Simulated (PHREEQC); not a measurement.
PHREEQC input (ion-association model, phreeqc.dat):

```
SOLUTION 1
  temp 54
  units mmol/kgw
  pH 7 charge
  N(5) 18.2
  Cu(2) 9.1
END
```

Output (species under 1e-12 mol/kgw left out):

```
Initial solution 1.

-----------------------------Solution composition------------------------------

	Elements           Molality       Moles

	Cu(2)             9.100e-03   9.100e-03
	N(5)              1.820e-02   1.820e-02

----------------------------Description of solution----------------------------

                                       pH  =   4.431      Charge balance
                                       pe  =   4.000
    Specific Conductance (µS/cm,  54°C)  = 3417
                        Density (g/cm³)  =   0.98753
                               Volume (L)  =   1.01436
                        Activity of water  =   1.000
                 Ionic strength (mol/kgw)  =   2.728e-02
                       Mass of water (kg)  =   1.000e+00
                 Total alkalinity (eq/kg)  =  -2.186e-15
                       Temperature (°C)  =  54.00
                  Electrical balance (eq)  =   5.515e-12
 Percent error, 100*(Cat-|An|)/(Cat+|An|)  =   0.00
                               Iterations  =   8
                                  Total H  = 1.110125e+02
                                  Total O  = 5.556086e+01

----------------------------Distribution of species----------------------------

                                               Log       Log       Log    mole V
   Species          Molality    Activity  Molality  Activity     Gamma  cm³/mol

   H+              4.249e-05   3.705e-05    -4.372    -4.431    -0.060      0.00
   OH-             2.215e-09   1.865e-09    -8.655    -8.729    -0.075     -3.65
   H2O             5.551e+01   9.995e-01     1.744    -0.000     0.000     18.27
Cu(2)         9.100e-03
   Cu+2            9.058e-03   4.890e-03    -2.043    -2.311    -0.268    -26.77
   Cu2(OH)2+2      2.039e-05   1.051e-05    -4.691    -4.979    -0.288     (0)
   CuOH+           1.561e-06   1.319e-06    -5.807    -5.880    -0.073     (0)
   Cu(OH)2         7.391e-08   7.437e-08    -7.131    -7.129     0.003     (0)
N(5)          1.820e-02
   NO3-            1.820e-02   1.526e-02    -1.740    -1.816    -0.076     31.50

------------------------------Saturation indices-------------------------------

  Phase               SI** log IAP   log K(327 K,   1 atm)

  H2(g)           -16.99    -20.13   -3.14  H2
  H2O(g)           -0.83     -0.00    0.83  H2O
  O2(g)           -40.55    -43.60   -3.05  O2

**For a gas, SI = log10(fugacity). Fugacity = pressure * phi / 1 atm.
  For ideal gases, phi = 1.
```

No solid was allowed to form. Away from 25 °C the constants follow the database's enthalpies or fits; those with neither stay at their 25 °C values. Rows of some solids may be left out of the saturation table. The pe isn't typed and stays at its default of 4, so the indices of metals, sulfur and redox gases mean little. Solids whose constants lack an enthalpy keep their 25 °C log K in the table.
